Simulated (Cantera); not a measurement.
**Equilibrium for titanium nitride, carbide and oxide coatings: Ti + CH₄ + N₂**

A closed system holds: 1 mol Ti, 0.52 mol CH₄, 1.1 mol N₂, equilibrated at 32.0 mbar.

Method: chemical equilibrium by Gibbs-energy minimisation in Cantera with the NASA 1993 tables (ideal gas, pure condensed phases). Candidate condensed phases: C, C₆H₆, C₇H₈, C₈H₁₈, Ti, TiC, TiN; 93 gas species. Mutual solubility and eutectic melting of coexisting phases are not modelled. TiN, TiC: taken at fixed stoichiometry. Condensed phases not in the tables: solid solutions among these carbides, nitrides and lower oxides. The numbers say what is thermodynamically allowed, not how fast it happens.

```csv
T (°C),x H₂,x N₂,x H,x CH₄,x HCN,x HNC,n C(graphite),n TiN(s),n TiC(s)
727,0.632,0.366,1.01e-8,0.00122,2.50e-6,3.69e-9,0.518,1.00,0
827,0.634,0.366,1.15e-7,0.000461,1.07e-5,3.07e-8,0.519,1.00,0
927,0.634,0.366,8.78e-7,0.000203,3.59e-5,1.79e-7,0.520,1.00,0
1027,0.634,0.366,4.92e-6,0.000101,9.97e-5,7.96e-7,0.520,1.00,0
1127,0.634,0.366,2.16e-5,5.55e-5,0.000239,2.85e-6,0.520,1.00,0
1227,0.634,0.366,7.83e-5,3.30e-5,0.000509,8.59e-6,0.519,1.00,0
1327,0.547,0.452,0.000225,1.00e-5,0.000653,1.49e-5,0,0.481,0.519
1427,0.547,0.452,0.000609,3.51e-6,0.000611,1.83e-5,0,0.481,0.519
1527,0.546,0.452,0.00148,1.39e-6,0.000577,2.19e-5,0,0.481,0.519
1627,0.545,0.451,0.00327,6.06e-7,0.000548,2.57e-5,0,0.481,0.519
1727,0.542,0.451,0.00669,2.87e-7,0.000524,2.98e-5,0,0.481,0.519
1827,0.537,0.449,0.0128,1.45e-7,0.000502,3.39e-5,0,0.481,0.519
1927,0.530,0.447,0.0229,7.74e-8,0.000481,3.80e-5,0,0.481,0.519
```
x: gas mole fraction; n: condensed amount in mol.

From 727 °C to 1227 °C the condensed part is C(graphite) + TiN(s). From 1327 °C to 1927 °C the condensed part is TiC(s) + TiN(s).
